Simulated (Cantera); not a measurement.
Standard-state values (1 bar) from the NASA 1993 polynomials, evaluated with Cantera. Values are per mole of reaction as written; species without (g) are pure solids or liquids, kept so even where they would boil at 1 bar.

Problem. Between 450 and 950 K, where is each reaction favourable under standard conditions?
- 8 Li + 2 NO₂(g) → N₂(g) + 4 Li₂O
- 2 N₂O(g) + 12 Li → 4 Li₃N + O₂(g)
- N₂O(g) + Li₂O → 2 Li(g) + 2 NO(g)

Solution. 
- 8 Li + 2 NO₂(g) → N₂(g) + 4 Li₂O: ΔG° is -2296 kJ at 450 K and -2080 kJ at 950 K; it stays negative (K > 1). ΔH° is -2486 kJ and ΔS° -428 J/K at 950 K.
- 2 N₂O(g) + 12 Li → 4 Li₃N + O₂(g): ΔG° is -670 kJ at 450 K and -456 kJ at 950 K; it stays negative (K > 1). ΔH° is -843 kJ and ΔS° -407 J/K at 950 K.
- N₂O(g) + Li₂O → 2 Li(g) + 2 NO(g): ΔG° is 820 kJ at 450 K and 603 kJ at 950 K; it stays positive (K < 1). ΔH° is 1007 kJ and ΔS° 425 J/K at 950 K.
